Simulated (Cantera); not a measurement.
Input: 1 mol C₂F₆, 0.25 mol H₂, held at 2002 °C and 7.50 Torr.

These are equilibrium values from Cantera (NASA tables, ideal gas, pure condensed phases), not measurements of a reactor. Candidate condensed phases: C, C₆H₆, C₇H₈, C₈H₁₈; 95 gas species. The feed counts by its element totals alone. Gases not in the tables: C₂F₆ and larger saturated fluorocarbons. Kinetics and transport are ignored.

Base state: CF₂ 0.370, F 0.241, CF₄ 0.204, HF 0.168, CF₃ 0.0142, CF 0.00366, C₂F₂ 1.39e-5 (mole fractions); condensed: C(graphite).

Problem. What changes in the equilibrium state with this change: temperature from 2002 °C to 2727 °C?

Solution. 
```
species            before     after
----------------  -------  --------
F                   0.241     0.755
CF                0.00366    0.0874
HF                  0.168    0.0811
CF₂                 0.370    0.0345
CF₄                 0.204   1.78e-6
C₃                1.05e-6    0.0312
CF₃                0.0142   3.90e-5
C₅                1.07e-9  0.000571
C₄                  <1e-9  0.000105
C₂                9.27e-8   0.00317
C₂H                 <1e-9   1.77e-5
C                 5.55e-7   0.00507
C(graphite), mol    0.234     0.608
```

Problem. What changes in the equilibrium state with this change: pressure from 7.50 Torr to 0.0825 Torr?

Solution. 
| species | before | after |
|---|---|---|
| F | 0.241 | 0.849 |
| HF | 0.168 | 0.0875 |
| CF₂ | 0.370 | 0.0506 |
| CF₄ | 0.204 | 4.19e-5 |
| CF₃ | 0.0142 | 7.54e-5 |
| CF | 0.00366 | 0.0129 |
| C₃ | 1.05e-6 | 9.53e-5 |
| C | 5.55e-7 | 5.04e-5 |
| H | 5.51e-6 | 7.42e-5 |
| C(graphite), mol | 0.234 | 1.63 |
